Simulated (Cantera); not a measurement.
Input: 1 mol CH₃F, a varied amount of Si, 1.5 mol H₂, at 75.0 Torr.

Points: T (K) = 1475, 1525, 1575, 1625, 1675, 1725, 1775, 1825, 1875, 1925, 1975, 2025; n(Si) (mol) = 0.0077, 0.012, 0.019, 0.03, 0.047, 0.075, 0.12, 0.19, 0.29, 0.47, 0.73, 1.2, 1.8.

Cantera's Mixture.equilibrate('TP', solver="vcs", rtol=1e-11, max_steps=5000) on the NASA tables stopped like this:

```
ERROR: FAILURE its = 5001!

*******************************************************************************
CanteraError thrown by MultiPhase::equilibrate:
VCS solver failed. Return code: -1
*******************************************************************************
```

### Question
What got this run through?

### Answer
One answer among several that fit: The failure is numerical, not chemical. The same input converged with solver="gibbs", rtol=1e-10, max_steps=50000, and the result passed a check of the equilibrium conditions:
```
   1475     0.0077  C(gr)
   1475      0.012  C(gr)
   1475      0.019  C(gr)
   1475       0.03  C(gr)
   1475      0.047  C(gr)
   1475      0.075  C(gr)
   1475       0.12  C(gr)
   1475       0.19  C(gr)
   1475       0.29  C(gr) + SiC(b)
   1475       0.47  C(gr) + SiC(b)
   1475       0.73  C(gr) + SiC(b)
   1475        1.2  C(gr) + SiC(b)
   1475        1.8  Si(cr) + SiC(b)
   1525     0.0077  C(gr)
   1525      0.012  C(gr)
   1525      0.019  C(gr)
   1525       0.03  C(gr)
   1525      0.047  C(gr)
   1525      0.075  C(gr)
   1525       0.12  C(gr)
   1525       0.19  C(gr)
   1525       0.29  C(gr) + SiC(b)
   1525       0.47  C(gr) + SiC(b)
   1525       0.73  C(gr) + SiC(b)
   1525        1.2  C(gr) + SiC(b)
   1525        1.8  Si(cr) + SiC(b)
   1575     0.0077  C(gr)
   1575      0.012  C(gr)
   1575      0.019  C(gr)
   1575       0.03  C(gr)
   1575      0.047  C(gr)
   1575      0.075  C(gr)
   1575       0.12  C(gr)
   1575       0.19  C(gr)
   1575       0.29  C(gr) + SiC(b)
   1575       0.47  C(gr) + SiC(b)
   1575       0.73  C(gr) + SiC(b)
   1575        1.2  C(gr) + SiC(b)
   1575        1.8  Si(cr) + SiC(b)
   1625     0.0077  C(gr)
   1625      0.012  C(gr)
   1625      0.019  C(gr)
   1625       0.03  C(gr)
   1625      0.047  C(gr)
   1625      0.075  C(gr)
   1625       0.12  C(gr)
   1625       0.19  C(gr)
   1625       0.29  C(gr) + SiC(b)
   1625       0.47  C(gr) + SiC(b)
   1625       0.73  C(gr) + SiC(b)
   1625        1.2  C(gr) + SiC(b)
   1625        1.8  Si(cr) + SiC(b)
   1675     0.0077  C(gr)
   1675      0.012  C(gr)
   1675      0.019  C(gr)
   1675       0.03  C(gr)
   1675      0.047  C(gr)
   1675      0.075  C(gr)
   1675       0.12  C(gr)
   1675       0.19  C(gr)
   1675       0.29  C(gr) + SiC(b)
   1675       0.47  C(gr) + SiC(b)
   1675       0.73  C(gr) + SiC(b)
   1675        1.2  C(gr) + SiC(b)
   1675        1.8  Si(cr) + SiC(b)
   1725     0.0077  C(gr)
   1725      0.012  C(gr)
   1725      0.019  C(gr)
   1725       0.03  C(gr)
   1725      0.047  C(gr)
   1725      0.075  C(gr)
   1725       0.12  C(gr)
   1725       0.19  C(gr)
   1725       0.29  C(gr) + SiC(b)
   1725       0.47  C(gr) + SiC(b)
   1725       0.73  C(gr) + SiC(b)
   1725        1.2  C(gr) + SiC(b)
   1725        1.8  Si(L) + SiC(b)
   1775     0.0077  C(gr)
   1775      0.012  C(gr)
   1775      0.019  C(gr)
   1775       0.03  C(gr)
   1775      0.047  C(gr)
   1775      0.075  C(gr)
   1775       0.12  C(gr)
   1775       0.19  C(gr)
   1775       0.29  C(gr) + SiC(b)
   1775       0.47  C(gr) + SiC(b)
   1775       0.73  C(gr) + SiC(b)
   1775        1.2  C(gr) + SiC(b)
   1775        1.8  Si(L) + SiC(b)
   1825     0.0077  C(gr)
   1825      0.012  C(gr)
   1825      0.019  C(gr)
   1825       0.03  C(gr)
   1825      0.047  C(gr)
   1825      0.075  C(gr)
   1825       0.12  C(gr)
   1825       0.19  C(gr)
   1825       0.29  C(gr) + SiC(b)
   1825       0.47  C(gr) + SiC(b)
   1825       0.73  C(gr) + SiC(b)
   1825        1.2  C(gr) + SiC(b)
   1825        1.8  Si(L) + SiC(b)
   1875     0.0077  C(gr)
   1875      0.012  C(gr)
   1875      0.019  C(gr)
   1875       0.03  C(gr)
   1875      0.047  C(gr)
   1875      0.075  C(gr)
   1875       0.12  C(gr)
   1875       0.19  C(gr)
   1875       0.29  C(gr) + SiC(b)
   1875       0.47  C(gr) + SiC(b)
   1875       0.73  C(gr) + SiC(b)
   1875        1.2  C(gr) + SiC(b)
   1875        1.8  Si(L) + SiC(b)
   1925     0.0077  C(gr)
   1925      0.012  C(gr)
   1925      0.019  C(gr)
   1925       0.03  C(gr)
   1925      0.047  C(gr)
   1925      0.075  C(gr)
   1925       0.12  C(gr)
   1925       0.19  C(gr)
   1925       0.29  C(gr) + SiC(b)
   1925       0.47  C(gr) + SiC(b)
   1925       0.73  C(gr) + SiC(b)
   1925        1.2  C(gr) + SiC(b)
   1925        1.8  Si(L) + SiC(b)
   1975     0.0077  C(gr)
   1975      0.012  C(gr)
   1975      0.019  C(gr)
   1975       0.03  C(gr)
   1975      0.047  C(gr)
   1975      0.075  C(gr)
   1975       0.12  C(gr)
   1975       0.19  C(gr)
   1975       0.29  C(gr) + SiC(b)
   1975       0.47  C(gr) + SiC(b)
   1975       0.73  C(gr) + SiC(b)
   1975        1.2  C(gr) + SiC(b)
   1975        1.8  Si(L) + SiC(b)
   2025     0.0077  C(gr)
   2025      0.012  C(gr)
   2025      0.019  C(gr)
   2025       0.03  C(gr)
   2025      0.047  C(gr)
   2025      0.075  C(gr)
   2025       0.12  C(gr)
   2025       0.19  C(gr)
   2025       0.29  C(gr) + SiC(b)
   2025       0.47  C(gr) + SiC(b)
   2025       0.73  C(gr) + SiC(b)
   2025        1.2  C(gr) + SiC(b)
   2025        1.8  Si(L) + SiC(b)
```

The gas is ideal and each condensed phase is pure. Mutual solubility and eutectic melting of coexisting phases are not modelled. The tables' values for SiF2, SiF3 are old estimates.
